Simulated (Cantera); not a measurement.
What does this Cantera script print?

```python
import numpy as np
import cantera as ct

gas = ct.Solution("gri30.yaml")
gas.TP = 300, 101325
flame = ct.CounterflowDiffusionFlame(gas, width=0.02)
flame.fuel_inlet.X, flame.fuel_inlet.T = {'C2H6': 1}, 525
flame.oxidizer_inlet.X, flame.oxidizer_inlet.T = {'O2': 0.24, 'N2': 0.76}, 773
flame.set_refine_criteria(ratio=3, slope=0.12, curve=0.24, prune=0.03)
show = ['OH', 'H', 'NO', 'CO', 'C2H2']

rows = []
print(f"{'mdot':>8s}{'a_max':>10s}{'a_mean':>10s}{'Tmax/K':>9s}" + "".join(f"{s:>11s}" for s in show) + "   (peak mole fractions)")
for i, mdot in enumerate([0.25, 0.35, 0.47, 0.64, 0.87, 1.2, 1.6, 2.2, 3]):  # kg/m2/s on the oxidiser side
    flame.oxidizer_inlet.mdot, flame.fuel_inlet.mdot = mdot, 1 * mdot
    flame.solve(loglevel=0, auto=(i == 0))
    if flame.T.max() < max(525, 773) + 100:
        print(f"{mdot:8.3g}  no burning solution found from the previous one")
        break
    dT = np.abs(np.gradient(flame.T, flame.grid))
    rows.append([flame.strain_rate("max"), flame.strain_rate("mean"), flame.T.max(),
                 *(flame.X[gas.species_index(s)].max() for s in show), max(dT[0], dT[-1]) / dT.max()])
    print(f"{mdot:8.3g}{rows[-1][0]:10.1f}{rows[-1][1]:10.1f}{rows[-1][2]:9.1f}" + "".join(f"{x:11.3e}" for x in rows[-1][3:-1]))
```

Result:

```
    mdot     a_max    a_mean   Tmax/K         OH          H         NO         CO       C2H2   (peak mole fractions)
    0.25     261.1      45.3   2347.4  1.374e-02  6.726e-03  5.941e-04  9.573e-02  5.511e-02
    0.35     357.3      63.4   2323.7  1.384e-02  7.168e-03  5.339e-04  9.442e-02  5.384e-02
    0.47     470.1      85.1   2303.9  1.388e-02  7.563e-03  4.886e-04  9.334e-02  5.257e-02
    0.64     626.1     115.9   2284.3  1.385e-02  7.970e-03  4.464e-04  9.216e-02  5.105e-02
    0.87     832.0     157.6   2266.2  1.378e-02  8.388e-03  4.082e-04  9.117e-02  4.949e-02
     1.2    1119.6     217.3   2247.2  1.365e-02  8.807e-03  3.691e-04  9.025e-02  4.784e-02
     1.6    1458.4     289.8   2228.5  1.343e-02  9.134e-03  3.324e-04  8.931e-02  4.609e-02
     2.2    1951.5     398.4   2206.2  1.310e-02  9.440e-03  2.900e-04  8.841e-02  4.390e-02
       3    2590.3     543.3   2181.7  1.267e-02  9.659e-03  2.468e-04  8.776e-02  4.136e-02
```

Model: GRI-Mech 3.0 (53 species, 325 reactions), integrated in Cantera. GRI-Mech 3.0 has no aromatics or soot, which form on the fuel side of real flames. The maximum strain rate includes the flame's own expansion and is several times the mean.
